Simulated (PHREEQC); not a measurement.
PHREEQC input (ion-association model, wateq4f.dat):

```
SOLUTION 1
  temp 25
  units mol/kgw
  pH 7 charge
  Cl 0.18
  Ni 0.09
  Na 1.9
  C(4) 1 CO2(g) -3.4
END
```

Output (species under 1e-08 mol/kgw left out):

```
Initial solution 1.

-----------------------------Solution composition------------------------------

	Elements           Molality       Moles

	C(4)              9.997e-01   9.997e-01  Equilibrium with CO2(g)
	Cl                1.800e-01   1.800e-01
	Na                1.900e+00   1.900e+00
	Ni                9.000e-02   9.000e-02

----------------------------Description of solution----------------------------

                                       pH  =   9.944      Charge balance
                                       pe  =   4.000
                        Activity of water  =   0.960
                 Ionic strength (mol/kgw)  =   1.506e+00
                       Mass of water (kg)  =   1.000e+00
                 Total alkalinity (eq/kg)  =   1.900e+00
                       Total CO2 (mol/kg)  =   9.997e-01
                       Temperature (°C)  =  25.00
                  Electrical balance (eq)  =  -3.523e-11
 Percent error, 100*(Cat-|An|)/(Cat+|An|)  =  -0.00
                               Iterations  =   9
                                  Total H  = 1.111122e+02
                                  Total O  = 5.850553e+01

----------------------------Distribution of species----------------------------

                                               Log       Log       Log    mole V
   Species          Molality    Activity  Molality  Activity     Gamma  cm³/mol

   OH-             1.536e-04   8.451e-05    -3.813    -4.073    -0.260     (0)
   H2O             5.551e+01   9.596e-01     1.744    -0.018     0.000     18.07
C(4)          9.997e-01
   NaCO3-          5.923e-01   3.763e-01    -0.227    -0.424    -0.197     (0)
   CO3-2           1.289e-01   2.100e-02    -0.890    -1.678    -0.788     (0)
   Ni(CO3)2-2      8.892e-02   5.580e-02    -1.051    -1.253    -0.202     (0)
   HCO3-           8.011e-02   5.089e-02    -1.096    -1.293    -0.197     (0)
   NaHCO3          1.947e-02   2.754e-02    -1.711    -1.560     0.151     (0)
   NiCO3           1.081e-03   1.529e-03    -2.966    -2.816     0.151     (0)
   CO2             9.582e-06   1.355e-05    -5.019    -4.868     0.151     (0)
   NiHCO3+         7.754e-08   6.901e-08    -7.110    -7.161    -0.051     (0)
Cl            1.800e-01
   Cl-             1.800e-01   1.043e-01    -0.745    -0.982    -0.237     (0)
Na            1.900e+00
   Na+             1.288e+00   9.624e-01     0.110    -0.017    -0.127     (0)
   NaCO3-          5.923e-01   3.763e-01    -0.227    -0.424    -0.197     (0)
   NaHCO3          1.947e-02   2.754e-02    -1.711    -1.560     0.151     (0)
Ni            9.000e-02
   Ni(CO3)2-2      8.892e-02   5.580e-02    -1.051    -1.253    -0.202     (0)
   NiCO3           1.081e-03   1.529e-03    -2.966    -2.816     0.151     (0)
   NiHCO3+         7.754e-08   6.901e-08    -7.110    -7.161    -0.051     (0)
   Ni(OH)2         4.950e-08   7.001e-08    -7.305    -7.155     0.151     (0)
   Ni+2            1.565e-08   9.824e-09    -7.805    -8.008    -0.202     (0)
   NiOH+           1.286e-08   1.145e-08    -7.891    -7.941    -0.051     (0)

------------------------------Saturation indices-------------------------------

  Phase               SI** log IAP   log K(298 K,   1 atm)

  Bunsenite        -0.59     11.86   12.45  NiO
  CO2(g)           -3.40     -4.87   -1.47  CO2
  H2(g)           -27.89    -31.04   -3.15  H2
  H2O(g)           -1.53     -0.02    1.51  H2O
  Halite           -2.58     -1.00    1.58  NaCl
  Nahcolite        -0.76     -1.31   -0.55  NaHCO3
  Natron           -0.58     -1.89   -1.31  Na2CO3:10H2O
  Ni(OH)2           1.05     11.85   10.80  Ni(OH)2
  O2(g)           -27.45    -30.34   -2.89  O2
  Thermonatrite    -1.85     -1.73    0.12  Na2CO3:H2O
  Trona            -2.26     -3.06   -0.80  NaHCO3:Na2CO3:2H2O

**For a gas, SI = log10(fugacity). Fugacity = pressure * phi / 1 atm.
  For ideal gases, phi = 1.
```

No solid was allowed to form. Saturation is exceeded, for instance for Ni(OH)2; the values hold only as long as no solid forms. Caution: at this ionic strength the ion-association model is outside its range; a Pitzer model would be the better tool where its parameters exist. The database's nickel carbonate constants are estimates that later reviews lower a good deal. Rows of some solids may be left out of the saturation table. The pe isn't typed and stays at its default of 4, so the indices of metals, sulfur and redox gases mean little.
